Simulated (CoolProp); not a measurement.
CHF3 (R23) at 298.15 K and 2.21 MPa flows at 0.13 m/s in a round tube of 100 mm bore and 0.25 µm roughness, fully developed (64/Re and Nu = 3.66 if laminar; Colebrook and Gnielinski if turbulent). Each further row changes one setting.

The numbers come from the reference Helmholtz-energy equation of state, Penoncello 2003 in CoolProp.

| case | Reynolds number | Darcy friction factor | pressure drop (Pa/m) | heat-transfer coefficient (W/(m² K)) | mass flow (kg/h) |
|---|---|---|---|---|---|
| as stated | 64700 | 0.0198 | 0.129 | 25.5 | 284 |
| velocity 0.26 m/s | 129000 | 0.0171 | 0.445 | 44.3 | 567 |
| diameter 200 mm | 129000 | 0.0171 | 0.0557 | 22.1 | 1130 |

Viscosity comes from a separate model (Shan 2000). Thermal conductivity comes from a separate model (Shan 2000).
